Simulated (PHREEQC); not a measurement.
Make-up at 25 °C: 0.002 mol/kgw NiSO4 and 0.00012 mol/kgw NaCl. Closed to the air; pH follows from the charge balance.

Equilibrium calculation in PHREEQC: ion-association model, wateq4f.dat.

Q: Give the saturation index SI = log(IAP/K) of Ni(OH)2 (Ni(OH)2), Morenosite (NiSO4:7H2O), before anything precipitates. Which could form?

A: Ni(OH)2 -0.92; Morenosite -3.48. All of them are undersaturated. (pH 6.40.)

A positive SI says that a solid can form, not how fast.
